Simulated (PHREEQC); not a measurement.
PHREEQC input (ion-association model, phreeqc.dat):

```
SOLUTION 1
  temp 25
  units mol/kgw
  pH 7 charge
  Br 0.047
  Cl 0.42
  Al 0.14
END
```

Output (species under 1e-12 mol/kgw left out):

```
Initial solution 1.

-----------------------------Solution composition------------------------------

	Elements           Molality       Moles

	Al                1.400e-01   1.400e-01
	Br                4.700e-02   4.700e-02
	Cl                4.200e-01   4.200e-01

----------------------------Description of solution----------------------------

                                       pH  =   1.455      Charge balance
                                       pe  =   4.000
    Specific Conductance (µS/cm,  25°C)  = 40807
                        Density (g/cm³)  =   1.01589
                               Volume (L)  =   1.00648
                        Activity of water  =   0.989
                 Ionic strength (mol/kgw)  =   8.870e-01
                       Mass of water (kg)  =   1.000e+00
                 Total alkalinity (eq/kg)  =  -4.700e-02
                       Temperature (°C)  =  25.00
                  Electrical balance (eq)  =   1.160e-09
 Percent error, 100*(Cat-|An|)/(Cat+|An|)  =   0.00
                               Iterations  =  12
                                  Total H  = 1.110595e+02
                                  Total O  = 5.550623e+01

----------------------------Distribution of species----------------------------

                                               Log       Log       Log    mole V
   Species          Molality    Activity  Molality  Activity     Gamma  cm³/mol

   H+              4.701e-02   3.510e-02    -1.328    -1.455    -0.127      0.00
   H2O             5.551e+01   9.889e-01     1.744    -0.005     0.000     18.07
Al            1.400e-01
   Al+3            1.400e-01   1.009e-02    -0.854    -1.996    -1.142    -40.08
   AlOH+2          1.479e-05   2.823e-06    -4.830    -5.549    -0.719    -26.54
   Al(OH)2+        9.431e-10   6.233e-10    -9.025    -9.205    -0.180     (0)
Br            4.700e-02
   Br-             4.700e-02   2.648e-02    -1.328    -1.577    -0.249     25.33
Cl            4.200e-01
   Cl-             4.200e-01   2.583e-01    -0.377    -0.588    -0.211     18.89

------------------------------Saturation indices-------------------------------

  Phase               SI** log IAP   log K(298 K,   1 atm)

  Al(OH)3(a)       -8.45      2.35   10.80  Al(OH)3
  Gibbsite         -5.76      2.35    8.11  Al(OH)3
  H2(g)           -10.96    -14.06   -3.10  H2
  H2O(g)           -1.51     -0.00    1.50  H2O
  O2(g)           -61.38    -64.27   -2.89  O2

**For a gas, SI = log10(fugacity). Fugacity = pressure * phi / 1 atm.
  For ideal gases, phi = 1.
```

This is a speciation only: nothing precipitates in the calculation. Caution: at this ionic strength the ion-association model is outside its range; a Pitzer model would be the better tool where its parameters exist. Complexes and solids missing from the database can't appear. Rows of some solids may be left out of the saturation table. The pe isn't typed and stays at its default of 4, so the indices of metals, sulfur and redox gases mean little.
